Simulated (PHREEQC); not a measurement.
PHREEQC input (ion-association model, phreeqc.dat):

```
SOLUTION 1
  temp 25
  units mmol/kgw
  pH 7 charge
  Cl 6
  Zn 3
  S(6) 45.4
  Na 10.8
END
```

Output:

```
Initial solution 1.

-----------------------------Solution composition------------------------------

	Elements           Molality       Moles

	Cl                6.000e-03   6.000e-03
	Na                1.080e-02   1.080e-02
	S(6)              4.540e-02   4.540e-02
	Zn                3.000e-03   3.000e-03

----------------------------Description of solution----------------------------

                                       pH  =   1.376      Charge balance
                                       pe  =   4.000
    Specific Conductance (µS/cm,  25°C)  = 18796
                        Density (g/cm³)  =   1.00064
                               Volume (L)  =   1.00446
                        Activity of water  =   0.998
                 Ionic strength (mol/kgw)  =   8.108e-02
                       Mass of water (kg)  =   1.000e+00
                 Total alkalinity (eq/kg)  =  -8.000e-02
                       Temperature (°C)  =  25.00
                  Electrical balance (eq)  =  -1.191e-16
 Percent error, 100*(Cat-|An|)/(Cat+|An|)  =  -0.00
                               Iterations  =   9
                                  Total H  = 1.110924e+02
                                  Total O  = 5.568782e+01

----------------------------Distribution of species----------------------------

                                               Log       Log       Log    mole V
   Species          Molality    Activity  Molality  Activity     Gamma  cm³/mol

   H+              5.047e-02   4.209e-02    -1.297    -1.376    -0.079      0.00
   OH-             3.087e-13   2.400e-13   -12.510   -12.620    -0.109     -3.78
   H2O             5.551e+01   9.981e-01     1.744    -0.001     0.000     18.07
Cl            6.000e-03
   Cl-             5.988e-03   4.680e-03    -2.223    -2.330    -0.107     18.31
   ZnCl+           1.212e-05   9.499e-06    -4.917    -5.022    -0.106    -14.02
   ZnCl2           4.569e-08   4.655e-08    -7.340    -7.332     0.008    102.03
   ZnCl3-          3.118e-10   2.444e-10    -9.506    -9.612    -0.106     16.60
   ZnOHCl          2.720e-12   2.771e-12   -11.565   -11.557     0.008     (0)
   ZnCl4-2         1.426e-12   5.733e-13   -11.846   -12.242    -0.396    146.38
H(0)          2.462e-14
   H2              1.231e-14   1.254e-14   -13.910   -13.902     0.008     28.61
Na            1.080e-02
   Na+             1.050e-02   8.370e-03    -1.979    -2.077    -0.098     -1.13
   NaSO4-          2.998e-04   2.401e-04    -3.523    -3.620    -0.096     16.02
   NaOH            1.972e-25   2.009e-25   -24.705   -24.697     0.008     (0)
O(0)          0.000e+00
   O2              0.000e+00   0.000e+00   -64.587   -64.579     0.008     30.40
S(6)          4.540e-02
   HSO4-           2.953e-02   2.342e-02    -1.530    -1.630    -0.101     40.51
   SO4-2           1.434e-02   5.723e-03    -1.843    -2.242    -0.399     15.47
   ZnSO4           9.929e-04   1.012e-03    -3.003    -2.995     0.008     21.71
   NaSO4-          2.998e-04   2.401e-04    -3.523    -3.620    -0.096     16.02
   Zn(SO4)2-2      1.189e-04   4.706e-05    -3.925    -4.327    -0.403    -11.58
Zn            3.000e-03
   Zn+2            1.876e-03   7.541e-04    -2.727    -3.123    -0.396    -24.74
   ZnSO4           9.929e-04   1.012e-03    -3.003    -2.995     0.008     21.71
   Zn(SO4)2-2      1.189e-04   4.706e-05    -3.925    -4.327    -0.403    -11.58
   ZnCl+           1.212e-05   9.499e-06    -4.917    -5.022    -0.106    -14.02
   ZnCl2           4.569e-08   4.655e-08    -7.340    -7.332     0.008    102.03
   ZnCl3-          3.118e-10   2.444e-10    -9.506    -9.612    -0.106     16.60
   ZnOH+           2.472e-11   1.961e-11   -10.607   -10.708    -0.101     (0)
   ZnOHCl          2.720e-12   2.771e-12   -11.565   -11.557     0.008     (0)
   ZnCl4-2         1.426e-12   5.733e-13   -11.846   -12.242    -0.396    146.38
   Zn(OH)2         5.239e-18   5.337e-18   -17.281   -17.273     0.008     (0)
   Zn(OH)3-        5.045e-28   4.002e-28   -27.297   -27.398    -0.101     (0)
   Zn(OH)4-2       3.800e-39   1.504e-39   -38.420   -38.823    -0.403     (0)

------------------------------Saturation indices-------------------------------

  Phase               SI** log IAP   log K(298 K,   1 atm)

  H2(g)           -10.80    -13.90   -3.10  H2
  H2O(g)           -1.50     -0.00    1.50  H2O
  Halite           -5.98     -4.41    1.57  NaCl
  O2(g)           -61.69    -64.58   -2.89  O2
  Zn(OH)2(e)      -11.87     -0.37   11.50  Zn(OH)2

**For a gas, SI = log10(fugacity). Fugacity = pressure * phi / 1 atm.
  For ideal gases, phi = 1.
```

This is a speciation only: nothing precipitates in the calculation. Species that the database lacks are ignored. Rows of some solids may be left out of the saturation table. The pe isn't typed and stays at its default of 4, so the indices of metals, sulfur and redox gases mean little.
